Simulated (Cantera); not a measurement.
What does this Cantera script print?

```python
import numpy as np
import cantera as ct

gas_names = """
    C CCL CCL2 CCL3 CCL4 CH CHCL CHCL3 CH2 CH2CL2 CH3 CH3CL CH4 C2 C2CL2 C2CL4 C2CL6 C2H C2HCL
    C2H2,acetylene C2H2,vinylidene C2H3,vinyl C2H4 C2H5 C2H6 C3 C3H3,propargyl C3H4,allene C3H4,propyne
    C3H4,cyclo- C3H5,allyl C3H6,propylene C3H6,cyclo- C3H7,n-propyl C3H7,i-propyl C3H8 C4 C4H2
    C4H4,1,3-cyclo- C4H6,butadiene C4H6,2-butyne C4H6,cyclo- C4H8,1-butene C4H8,cis2-buten
    C4H8,tr2-butene C4H8,isobutene C4H8,cyclo- C4H9,n-butyl C4H9,i-butyl C4H9,s-butyl C4H9,t-butyl
    C4H10,isobutane C4H10,n-butane C5 C5H6,1,3cyclo- C5H8,cyclo- C5H10,1-pentene C5H10,cyclo-
    C5H11,pentyl C5H11,t-pentyl C5H12,n-pentane C5H12,i-pentane CH3C(CH3)2CH3 C6H2 C6H5,phenyl C6H6
    C6H10,cyclo- C6H12,1-hexene C6H12,cyclo- C6H13,n-hexyl C7H7,benzyl C7H8 C7H14,1-heptene
    C7H15,n-heptyl C7H16,n-heptane C8H8,styrene C8H10,ethylbenz C8H16,1-octene C8H17,n-octyl
    C8H18,isooctane C8H18,n-octane C9H19,n-nonyl C10H8,naphthale C10H21,n-decyl C12H9,o-bipheny
    C12H10,bipheny CL CL2 H HCL H2 Si SiC SiC2 SiC4H12 SiCL SiCL2 SiCL3 SiCL4 SiH SiHCL3 SiH2 SiH2CL2
    SiH3 SiH3CL SiH4 Si2 Si2C Si3
""".split()
cond_names = """
    C(gr) C6H6(L) C7H8(L) C8H18(L),n-octa Si(cr) Si(L) SiC(b)
""".split()


def load(file, names, dense=False):
    # The tables refer to 1 bar. Condensed volumes are neglected.
    table = {s.name: s for s in ct.Species.list_from_file(file)}
    out = []
    for n in names:
        d = dict(table[n].input_data)
        d["thermo"] = dict(d["thermo"], **{"reference-pressure": 1e5})
        if dense:
            d["equation-of-state"] = {"model": "constant-volume", "density": "1e6 g/cm^3"}
        out.append(ct.Species.from_dict(d))
    return out


gas = ct.Solution(thermo="ideal-gas", species=load("nasa_gas.yaml", gas_names))
cond = {s.name: ct.Solution(thermo="fixed-stoichiometry", species=[s], name=s.name)
        for s in load("nasa_condensed.yaml", cond_names, dense=True)}
atoms = {
    'SiCl4': {'Si': 1, 'CL': 4},
    'C2H2': {'C': 2, 'H': 2},
    'H2': {'H': 2},
}
top_T = {'C(gr)': 4500, 'SiC(b)': 3050}  # K; cautious upper limits of use, not melting points


def equilibrate(T, P, feed):
    n = {}
    for name, mol in feed.items():
        for a, k in atoms[name].items():
            n[a] = n.get(a, 0.0) + k * mol
    gas.TPX = T, P, n
    mass = sum(n.values()) * gas.mean_molecular_weight
    gas.equilibrate("TP")
    valid = [c for c in cond.values() if c.min_temp <= T <= top_T.get(c.name, c.max_temp)]
    mix = ct.Mixture([(gas, mass / gas.mean_molecular_weight)] + [(c, 0.0) for c in valid])
    mix.T, mix.P = T, P
    mix.equilibrate("TP", solver="vcs", rtol=1e-11, max_steps=5000)
    return mix


results = []
feed = {'SiCl4': 1, 'C2H2': 0.03, 'H2': 33}  # mol
P = 730  # Pa
for T in [1425, 1525, 1625, 1725, 1825, 1925, 2025, 2125, 2225, 2325, 2425, 2525]:
    mix = equilibrate(T, P, feed)
    results.append((T, P, feed, dict(zip(mix.species_names, mix.species_moles))))
    x = sorted(zip(gas.X, gas.species_names), reverse=True)
    print(f"T = {T:g} K  P = {P:g} Pa  gas = {mix.phase_moles(0):.4g} mol")
    print("   x: " + "  ".join(f"{s} {v:.3e}" for v, s in x if v > 0.001))
    print("   condensed (mol): " + ("  ".join(f"{mix.phase(i).name} {mix.phase_moles(i):.4g}"
          for i in range(1, mix.n_phases) if mix.phase_moles(i) > 1e-12) or "none"))
```

Output:

```
T = 1425 K  P = 730 Pa  gas = 35.02 mol
   x: H2 9.057e-01  HCL 7.488e-02  SiCL2 1.869e-02
   condensed (mol): Si(cr) 0.2632  SiC(b) 0.06
T = 1525 K  P = 730 Pa  gas = 35.03 mol
   x: H2 9.059e-01  HCL 7.384e-02  SiCL2 1.970e-02
   condensed (mol): Si(cr) 0.2387  SiC(b) 0.06
T = 1625 K  P = 730 Pa  gas = 35.04 mol
   x: H2 9.058e-01  HCL 7.269e-02  SiCL2 2.043e-02
   condensed (mol): Si(cr) 0.2157  SiC(b) 0.05999
T = 1725 K  P = 730 Pa  gas = 35.07 mol
   x: H2 9.042e-01  HCL 7.293e-02  SiCL2 2.028e-02  H 2.067e-03
   condensed (mol): Si(L) 0.2147  SiC(b) 0.05996
T = 1825 K  P = 730 Pa  gas = 35.15 mol
   x: H2 8.995e-01  HCL 7.532e-02  SiCL2 1.884e-02  H 4.889e-03
   condensed (mol): Si(L) 0.2391  SiC(b) 0.05972
T = 1925 K  P = 730 Pa  gas = 35.33 mol
   x: H2 8.910e-01  HCL 7.690e-02  SiCL2 1.740e-02  H 1.056e-02  Si 2.384e-03
   condensed (mol): Si(L) 0.2031  SiC(b) 0.05828
T = 2025 K  P = 730 Pa  gas = 35.76 mol
   x: H2 8.742e-01  HCL 7.723e-02  H 2.106e-02  SiCL2 1.584e-02  Si 7.958e-03  SiCL 1.482e-03  CL 1.382e-03
   condensed (mol): SiC(b) 0.05103
T = 2125 K  P = 730 Pa  gas = 36.33 mol
   x: H2 8.464e-01  HCL 8.573e-02  H 3.910e-02  Si 1.294e-02  SiCL2 9.848e-03  CL 2.906e-03  SiCL 1.737e-03
   condensed (mol): SiC(b) 0.03473
T = 2225 K  P = 730 Pa  gas = 37.13 mol
   x: H2 8.098e-01  HCL 9.021e-02  H 6.822e-02  Si 1.749e-02  CL 5.515e-03  SiCL2 5.154e-03  SiCL 1.678e-03
   condensed (mol): none
T = 2325 K  P = 730 Pa  gas = 38.21 mol
   x: H2 7.629e-01  H 1.125e-01  HCL 8.920e-02  Si 2.063e-02  CL 9.445e-03  SiCL2 2.319e-03  SiCL 1.387e-03
   condensed (mol): none
T = 2425 K  P = 730 Pa  gas = 39.73 mol
   x: H2 7.015e-01  H 1.754e-01  HCL 8.302e-02  Si 2.197e-02  CL 1.477e-02  SiCL 1.017e-03
   condensed (mol): none
T = 2525 K  P = 730 Pa  gas = 41.85 mol
   x: H2 6.227e-01  H 2.589e-01  HCL 7.283e-02  Si 2.197e-02  CL 2.136e-02
   condensed (mol): none
```

These are equilibrium values from Cantera (NASA tables, ideal gas, pure condensed phases), not measurements of a reactor. Mutual solubility and eutectic melting of coexisting phases are not modelled. The tables' values for SiCl, SiCl3 are old estimates; treat these amounts as uncertain. Gases not in the tables: Si2H6 and higher silanes.
